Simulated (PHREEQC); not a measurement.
**Phosphoric acid bath (model solution)**

A solution holds 26 mmol/kgw H3PO4, 7.5 mmol/kgw HCl and 0.0015 mmol/kgw H4SiO4, at 25 °C. It is in equilibrium with CO2 at log p = -3.4 (atm). Otherwise closed; pH follows from the charge balance.

Computed with PHREEQC (ion-association model, phreeqc.dat).

Each row changes one thing in this solution. This is a speciation only: nothing precipitates in the calculation.

```tsv
case	pH	ionic strength (mol/kgw)	H3PO4 (mol/kgw)	H2PO4- (mol/kgw)	HCO3- (mol/kgw)	SI of Quartz (SiO2)
as made	1.83	0.0164	0.0171	0.00893	4.62e-10	-1.84
H4SiO4 from 1.5e-06 to 7.5e-07 mol/kgw	1.83	0.0164	0.0171	0.00893	4.62e-10	-2.14
temperature from 25 to 70 °C	1.89	0.0146	[?]	0.00707	[?]	-2.42
diluted 2-fold with water	2.05	0.00971	0.00704	0.00596	7.49e-10	-2.14
H4SiO4 replaced by Na2SiO3 at the same molality	1.83	0.0164	0.0171	0.00893	4.62e-10	-1.84
diluted 10-fold with water	2.60	[?]	0.000678	[?]	2.51e-9	-2.84
```

**Question.** Fill in the missing entries.

**Answer.** 
- temperature from 25 to 70 °C, H3PO4 (mol/kgw): 0.0189
- temperature from 25 to 70 °C, HCO3- (mol/kgw): 2.43e-10
- diluted 10-fold with water, ionic strength (mol/kgw): 0.00267
- diluted 10-fold with water, H2PO4- (mol/kgw): 0.00192

Species that the database lacks are ignored. At this temperature some constants are extrapolated from 25 °C, and those without enthalpy data are left unchanged.
